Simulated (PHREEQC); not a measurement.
Part of a PHREEQC output (ion-association model, phreeqc.dat) (species under 1e-09 mol/kgw left out):

```
Initial solution 1.

-----------------------------Solution composition------------------------------

	Elements           Molality       Moles

	Cl                2.010e-04   2.010e-04
	Fe(2)             1.600e-02   1.600e-02
	Na                1.200e-04   1.200e-04
	S(6)              1.600e-02   1.600e-02

----------------------------Description of solution----------------------------

                                       pH  =   4.351      Charge balance
                                       pe  =   4.000
    Specific Conductance (µS/cm,  25°C)  = 2295
                        Density (g/cm³)  =   0.99945
                               Volume (L)  =   1.00299
                        Activity of water  =   1.000
                 Ionic strength (mol/kgw)  =   4.400e-02
                       Mass of water (kg)  =   1.000e+00
                 Total alkalinity (eq/kg)  =  -8.100e-05
                       Temperature (°C)  =  25.00
                  Electrical balance (eq)  =   4.997e-14
 Percent error, 100*(Cat-|An|)/(Cat+|An|)  =   0.00
                               Iterations  =   8
                                  Total H  = 1.110125e+02
                                  Total O  = 5.557022e+01

----------------------------Distribution of species----------------------------

                                               Log       Log       Log    mole V
   Species          Molality    Activity  Molality  Activity     Gamma  cm³/mol

   H+              5.188e-05   4.456e-05    -4.285    -4.351    -0.066      0.00
   H2O             5.551e+01   9.995e-01     1.744    -0.000     0.000     18.07
Cl            2.010e-04
   Cl-             1.995e-04   1.641e-04    -3.700    -3.785    -0.085     18.24
   FeCl+           1.493e-06   1.237e-06    -5.826    -5.908    -0.082     (0)
Fe(2)         1.600e-02
   Fe+2            1.097e-02   5.461e-03    -1.960    -2.263    -0.303    -21.67
   FeSO4           5.031e-03   5.082e-03    -2.298    -2.294     0.004     18.97
   FeHSO4+         1.797e-06   1.489e-06    -5.745    -5.827    -0.082     (0)
   FeCl+           1.493e-06   1.237e-06    -5.826    -5.908    -0.082     (0)
   FeOH+           4.652e-08   3.873e-08    -7.332    -7.412    -0.080     (0)
Na            1.200e-04
   Na+             1.169e-04   9.729e-05    -3.932    -4.012    -0.080     -1.23
   NaSO4-          3.054e-06   2.552e-06    -5.515    -5.593    -0.078     15.32
S(6)          1.600e-02
   SO4-2           1.094e-02   5.234e-03    -1.961    -2.281    -0.320     15.19
   FeSO4           5.031e-03   5.082e-03    -2.298    -2.294     0.004     18.97
   HSO4-           2.737e-05   2.268e-05    -4.563    -4.644    -0.082     40.44
   NaSO4-          3.054e-06   2.552e-06    -5.515    -5.593    -0.078     15.32
   FeHSO4+         1.797e-06   1.489e-06    -5.745    -5.827    -0.082     (0)

------------------------------Saturation indices-------------------------------

  Phase               SI** log IAP   log K(298 K,   1 atm)

  H2(g)           -16.75    -19.85   -3.10  H2
  H2O(g)           -1.50     -0.00    1.50  H2O
  Halite           -9.37     -7.80    1.57  NaCl
  Melanterite      -2.34     -4.55   -2.21  FeSO4:7H2O
  O2(g)           -49.78    -52.68   -2.89  O2

**For a gas, SI = log10(fugacity). Fugacity = pressure * phi / 1 atm.
  For ideal gases, phi = 1.
```

Q: What share of the S does its main species hold, and what mean charge does dissolved S carry?

A: SO4-2 holds 68 % of the S; over all its species the charge per S is -1.37.

Precipitation was switched off in this run. Complexes and solids missing from the database can't appear. Rows of some solids may be left out of the saturation table. The pe isn't typed and stays at its default of 4, so the indices of metals, sulfur and redox gases mean little.
